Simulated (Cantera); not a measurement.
A Cantera script and what it prints.

```python
import numpy as np
import cantera as ct

gas_names = """
    F FO FO2 F2 F2O FS2F,fluorodisu H HF HOF HO2 HSO3F H2 H2F2 H2O H2O2 H2S H2SO4 H3F3 H4F4 H5F5 H6F6
    H7F7 O OH O2 O3 S SF SF2 SF3 SF4 SF5 SF6 SH SO SOF2 SO2 SO2F2 SO3 S2 S2F2,thiothiony S2O S8
""".split()
cond_names = """
    H2O(s) H2O(L) H2SO4(L) S(cr1) S(cr2) S(L)
""".split()


# ... load() reads the species with a 1 bar reference pressure and builds the phases ...
atoms = {
    'SF6': {'S': 1, 'F': 6},
    'H2O': {'H': 2, 'O': 1},
    'O2': {'O': 2},
}
top_T = {}  # K; cautious upper limits of use, not melting points


# ... equilibrate(T, P, feed) seeds the gas with the atoms and calls Mixture.equilibrate('TP', solver="vcs", rtol=1e-11, max_steps=5000) ...
results = []
feed = {'SF6': 1, 'H2O': 2.7, 'O2': 3.2}  # mol
P = 2700  # Pa
for T in [625, 650, 675, 700, 725, 750, 775, 800, 825, 850]:
    mix = equilibrate(T, P, feed)
    results.append((T, P, feed, dict(zip(mix.species_names, mix.species_moles))))

top = {s: max(r[3][s] / sum(r[3][g] for g in gas_names) for r in results) for s in gas_names}
cols = sorted((s for s in top if top[s] > 0.0001), key=lambda s: -top[s])[:5]
seen = [c for c in cond_names if any(r[3].get(c, 0) > 1e-12 for r in results)]
print("log10 of partial pressures in bar; condensed amounts in mol")
print(f"{'T/K':>10s}" + "".join(f"{s[:9]:>10s}" for s in cols + seen))
for T, P, feed, n in results:
    ng = sum(n[g] for g in gas_names)
    print(f"{T:10.4g}" + "".join(f"{np.log10(max(n[s] / ng * P / 1e5, 1e-99)):10.3f}" for s in cols)
          + "".join(f"{n.get(c, 0):10.4g}" for c in seen))
```

Output:

```
log10 of partial pressures in bar; condensed amounts in mol
       T/K        HF        O2       SO3     SO2F2       SO2
       625    -1.819    -2.045    -2.717    -3.070    -5.036
       650    -1.819    -2.045    -2.715    -3.072    -4.716
       675    -1.819    -2.045    -2.717    -3.073    -4.425
       700    -1.819    -2.045    -2.724    -3.073    -4.158
       725    -1.820    -2.044    -2.736    -3.074    -3.916
       750    -1.820    -2.043    -2.755    -3.075    -3.699
       775    -1.821    -2.041    -2.784    -3.076    -3.508
       800    -1.822    -2.038    -2.825    -3.077    -3.343
       825    -1.824    -2.036    -2.879    -3.079    -3.204
       850    -1.825    -2.033    -2.948    -3.080    -3.091
```

Cantera equilibrium calculation (NASA polynomials, part measured and part estimated; ideal gas, pure solids and liquids).
